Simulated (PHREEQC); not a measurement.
0.024 mol of Pyrite (FeS2) reacts with 1 kg of water at 25 °C by the database's rate law, with log area -0.3 (m² per mol), exponents 0.67, 0.5 (O2) and -0.11 (H+). Oxygen alone is held at its pressure in air (log pO2 = -0.68). CO2 from the air is kept out. No other solid was allowed to form.

Base run: PHREEQC, ion-association model, phreeqc.dat. Each further column changes one thing. The table gives pH.

```tsv
time (s)	base	surface area ten times larger
2000	6.89	6.34
3170	6.83	___
7960	6.64	5.83
12600	6.50	___
20000	6.34	5.47
50200	6.01	5.12
79600	5.83	___
200000	5.47	4.59
317000	5.30	___
502000	5.12	___
1260000	4.76	___
2000000	4.59	___
```

Q: Complete the blanks.

A: 
- 3170, surface area ten times larger: 6.18
- 12600, surface area ten times larger: 5.65
- 79600, surface area ten times larger: 4.94
- 317000, surface area ten times larger: 4.41
- 502000, surface area ten times larger: 4.24
- 1260000, surface area ten times larger: 3.91
- 2000000, surface area ten times larger: 3.74

In at least one series the solution becomes supersaturated in solids that the run did not let form, among them Fe(OH)3(a).
